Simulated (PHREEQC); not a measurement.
Predominance of Si at 25 °C: total Si 0.0004 mol/kgw, in an inert sodium salt; pH is set by adding NaOH or an inert acid, and the ionic strength runs from 0.011 to 0.46 mol/kgw over the map. No CO2 enters from the air. The second axis is log10 of total F in mol/kgw; Si is present as Si, under 0.21 atm of O2. Only these solids could form: Quartz.  Each point names the form that holds most of the Si.

All values are PHREEQC results (ion-association model, wateq4f.dat), not measurements.

```
log total F | pH from 1 to 13 in steps of 0.75
    -1 | 33333331111122224
  -1.5 | 33333311111122224
    -2 | 33333111111122224
  -2.5 | 11111111111122224
    -3 | 11111111111122224
  -3.5 | 11111111111122224
    -4 | 11111111111122224
  -4.5 | 11111111111122224
    -5 | 11111111111122224
  -5.5 | 11111111111122224
    -6 | 11111111111122224
  -6.5 | 11111111111122224
    -7 | 11111111111122224
```

Key: 1 = Quartz (solid), 2 = H3SiO4-, 3 = SiF6-2, 4 = H2SiO4-2.

Phases and species missing from the database can't appear, and slow reactions may keep a real system off this map. SiF6-2 is the database's only silicon fluoride.
